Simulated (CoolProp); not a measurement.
CF3OCH3 (HFE-143m) at several states: density (kg/m³) from the reference equation and from simpler models built on Tc = 377.9 K, pc = 3.645 MPa, ω = 0.289; each cubic takes its own stable root.

The numbers come from the reference Helmholtz-energy equation of state, Akasaka 2012 in CoolProp.

```
T (K)  p (MPa)   phase  reference  Redlich-Kwong  Soave-Redlich-Kwong
-----  -------  ------  ---------  -------------  -------------------
274.4     1.38  liquid       1171          939.9                984.9
369.4      7.2  liquid      868.9          696.5                704.3
362.8      3.7  liquid      826.1          616.1                    …
345.1     2.03  liquid      902.0          105.0                709.8
279.5    0.115     gas          …          5.080                    …
```

Q: Fill in the missing entries.

A: 
- 362.8, Soave-Redlich-Kwong: 640.7
- 279.5, reference: 5.135
- 279.5, Soave-Redlich-Kwong: 5.095

At some of these states Redlich-Kwong gives the other phase, because its saturation line lies elsewhere.
